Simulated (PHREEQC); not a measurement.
Part of a PHREEQC output (ion-association model, wateq4f.dat) (species under 1e-09 mol/kgw left out):

```
Initial solution 1.

-----------------------------Solution composition------------------------------

	Elements           Molality       Moles

	Cl                1.460e-03   1.460e-03
	Cu(2)             6.400e-03   6.400e-03
	K                 1.460e-03   1.460e-03
	S(6)              6.400e-03   6.400e-03

----------------------------Description of solution----------------------------

                                       pH  =   4.819      Charge balance
                                       pe  =   4.000
                        Activity of water  =   1.000
                 Ionic strength (mol/kgw)  =   2.029e-02
                       Mass of water (kg)  =   1.000e+00
                 Total alkalinity (eq/kg)  =   1.368e-11
                       Temperature (°C)  =  40.00
                  Electrical balance (eq)  =   2.049e-11
 Percent error, 100*(Cat-|An|)/(Cat+|An|)  =   0.00
                               Iterations  =   7
                                  Total H  = 1.110125e+02
                                  Total O  = 5.553184e+01

----------------------------Distribution of species----------------------------

                                               Log       Log       Log    mole V
   Species          Molality    Activity  Molality  Activity     Gamma  cm³/mol

   H+              1.712e-05   1.518e-05    -4.766    -4.819    -0.052      0.00
   OH-             2.186e-09   1.887e-09    -8.660    -8.724    -0.064     (0)
   H2O             5.551e+01   9.998e-01     1.744    -0.000     0.000     18.16
Cl            1.460e-03
   Cl-             1.439e-03   1.242e-03    -2.842    -2.906    -0.064     (0)
   CuCl+           2.137e-05   1.849e-05    -4.670    -4.733    -0.063     (0)
   CuCl2           1.433e-08   1.439e-08    -7.844    -7.842     0.002     (0)
Cu(2)         6.400e-03
   Cu+2            4.697e-03   2.748e-03    -2.328    -2.561    -0.233     (0)
   CuSO4           1.658e-03   1.666e-03    -2.780    -2.778     0.002     (0)
   CuCl+           2.137e-05   1.849e-05    -4.670    -4.733    -0.063     (0)
   Cu2(OH)2+2      1.050e-05   5.922e-06    -4.979    -5.228    -0.249     (0)
   CuOH+           2.092e-06   1.811e-06    -5.679    -5.742    -0.063     (0)
   Cu(OH)2         2.480e-07   2.492e-07    -6.605    -6.603     0.002     (0)
   CuCl2           1.433e-08   1.439e-08    -7.844    -7.842     0.002     (0)
K             1.460e-03
   K+              1.426e-03   1.231e-03    -2.846    -2.910    -0.064     (0)
   KSO4-           3.423e-05   2.985e-05    -4.466    -4.525    -0.060     (0)
S(6)          6.400e-03
   SO4-2           4.701e-03   2.690e-03    -2.328    -2.570    -0.242     (0)
   CuSO4           1.658e-03   1.666e-03    -2.780    -2.778     0.002     (0)
   KSO4-           3.423e-05   2.985e-05    -4.466    -4.525    -0.060     (0)
   HSO4-           6.464e-06   5.609e-06    -5.190    -5.251    -0.062     (0)

------------------------------Saturation indices-------------------------------

  Phase               SI** log IAP   log K(313 K,   1 atm)

  Antlerite         0.73      9.02    8.29  Cu3(OH)4SO4
  Atacamite        -0.26      6.43    6.68  Cu2(OH)3Cl
  Brochantite       0.76     16.10   15.34  Cu4(OH)6SO4
  Chalcanthite     -2.54     -5.13   -2.59  CuSO4:5H2O
  Cu(OH)2          -1.03      7.08    8.10  Cu(OH)2
  CuOCuSO4         -8.34      1.95   10.28  CuO:CuSO4
  CuSO4            -7.50     -5.13    2.37  CuSO4
  H2(g)           -17.64    -20.85   -3.21  H2
  H2O(g)           -1.14     -0.00    1.14  H2O
  Langite           0.70     16.10   15.40  Cu4(OH)6SO4:H2O
  Melanothallite  -11.67     -8.37    3.30  CuCl2
  O2(g)           -43.09    -46.07   -2.98  O2
  Tenorite         -0.01      7.08    7.08  CuO

**For a gas, SI = log10(fugacity). Fugacity = pressure * phi / 1 atm.
  For ideal gases, phi = 1.
```

**Question.** What share of the Cl does its main species hold, and what mean charge does dissolved Cl carry?

**Answer.** Cl- holds 99 % of the Cl; over all its species the charge per Cl is -0.97.

Precipitation was switched off in this run. Away from 25 °C the constants follow the database's enthalpies or fits; those with neither stay at their 25 °C values. Rows of some solids may be left out of the saturation table. The pe isn't typed and stays at its default of 4, so the indices of metals, sulfur and redox gases mean little. Solids whose constants lack an enthalpy keep their 25 °C log K in the table.
